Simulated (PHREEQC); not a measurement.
Part of a PHREEQC output (ion-association model, wateq4f.dat) (species under 1e-09 mol/kgw left out):

```
Initial solution 1.

-----------------------------Solution composition------------------------------

	Elements           Molality       Moles

	C(4)              1.018e-02   1.018e-02  Equilibrium with CO2(g)
	Cu(2)             3.700e-05   3.700e-05
	K                 4.090e-01   4.090e-01
	S(6)              2.000e-01   2.000e-01

----------------------------Description of solution----------------------------

                                       pH  =   6.973      Charge balance
                                       pe  =   4.000
                        Activity of water  =   0.991
                 Ionic strength (mol/kgw)  =   4.280e-01
                       Mass of water (kg)  =   1.000e+00
                 Total alkalinity (eq/kg)  =   9.000e-03
                       Total CO2 (mol/kg)  =   1.018e-02
                       Temperature (°C)  =  74.00
                  Electrical balance (eq)  =   5.551e-17
 Percent error, 100*(Cat-|An|)/(Cat+|An|)  =   0.00
                               Iterations  =  10
                                  Total H  = 1.110214e+02
                                  Total O  = 5.633569e+01

----------------------------Distribution of species----------------------------

                                               Log       Log       Log    mole V
   Species          Molality    Activity  Molality  Activity     Gamma  cm³/mol

   OH-             2.800e-06   1.734e-06    -5.553    -5.761    -0.208     (0)
   H+              1.415e-07   1.065e-07    -6.849    -6.973    -0.123      0.00
   H2O             5.551e+01   9.910e-01     1.744    -0.004     0.000     18.47
C(4)          1.018e-02
   HCO3-           8.908e-03   6.047e-03    -2.050    -2.218    -0.168     (0)
   CO2             1.227e-03   1.354e-03    -2.911    -2.868     0.043     (0)
   CO3-2           2.003e-05   4.254e-06    -4.698    -5.371    -0.673     (0)
   CuCO3           1.982e-05   2.187e-05    -4.703    -4.660     0.043     (0)
   CuHCO3+         4.102e-06   2.901e-06    -5.387    -5.537    -0.150     (0)
   Cu(CO3)2-2      4.681e-07   1.171e-07    -6.330    -6.931    -0.602     (0)
Cu(2)         3.700e-05
   CuCO3           1.982e-05   2.187e-05    -4.703    -4.660     0.043     (0)
   CuSO4           4.964e-06   5.478e-06    -5.304    -5.261     0.043     (0)
   Cu+2            4.126e-06   9.573e-07    -5.384    -6.019    -0.634     (0)
   CuHCO3+         4.102e-06   2.901e-06    -5.387    -5.537    -0.150     (0)
   Cu(OH)2         1.570e-06   1.733e-06    -5.804    -5.761     0.043     (0)
   Cu2(OH)2+2      9.061e-07   2.267e-07    -6.043    -6.645    -0.602     (0)
   Cu(CO3)2-2      4.681e-07   1.171e-07    -6.330    -6.931    -0.602     (0)
   CuOH+           1.399e-07   8.911e-08    -6.854    -7.050    -0.196     (0)
K             4.090e-01
   K+              3.185e-01   2.002e-01    -0.497    -0.698    -0.202     (0)
   KSO4-           9.051e-02   6.145e-02    -1.043    -1.211    -0.168     (0)
S(6)          2.000e-01
   SO4-2           1.095e-01   2.096e-02    -0.961    -1.679    -0.718     (0)
   KSO4-           9.051e-02   6.145e-02    -1.043    -1.211    -0.168     (0)
   CuSO4           4.964e-06   5.478e-06    -5.304    -5.261     0.043     (0)
   HSO4-           1.148e-06   7.499e-07    -5.940    -6.125    -0.185     (0)

------------------------------Saturation indices-------------------------------

  Phase               SI** log IAP   log K(347 K,   1 atm)

  Antlerite        -0.15      8.14    8.29  Cu3(OH)4SO4
  Azurite           4.83      5.39    0.56  Cu3(OH)2(CO3)2
  Brochantite       0.72     16.06   15.34  Cu4(OH)6SO4
  Chalcanthite     -5.23     -7.72   -2.49  CuSO4:5H2O
  CO2(g)           -1.00     -2.87   -1.87  CO2
  Cu(OH)2           0.86      7.92    7.06  Cu(OH)2
  CuCO3            -1.76    -11.39   -9.63  CuCO3
  CuOCuSO4         -7.62      0.23    7.85  CuO:CuSO4
  CuSO4            -8.83     -7.70    1.13  CuSO4
  H2(g)           -21.95    -25.28   -3.33  H2
  H2O(g)           -0.43     -0.00    0.42  H2O
  Langite           3.36     16.05   12.69  Cu4(OH)6SO4:H2O
  Malachite         3.55      6.65    3.11  Cu2(OH)2CO3
  O2(g)           -25.15    -28.25   -3.10  O2
  Tenorite          1.88      7.92    6.04  CuO

**For a gas, SI = log10(fugacity). Fugacity = pressure * phi / 1 atm.
  For ideal gases, phi = 1.
```

Question: What share of the C does its main species hold, and what mean charge does dissolved C carry?

Answer: HCO3- holds 88 % of the C; over all its species the charge per C is -0.88.

Precipitation was switched off in this run. Saturation is exceeded, for instance for Malachite, Cu(OH)2; the values hold only as long as no solid forms. Species that the database lacks are ignored. Away from 25 °C the constants follow the database's enthalpies or fits; those with neither stay at their 25 °C values. Rows of some solids may be left out of the saturation table. The pe isn't typed and stays at its default of 4, so the indices of metals, sulfur and redox gases mean little. Solids whose constants lack an enthalpy keep their 25 °C log K in the table.
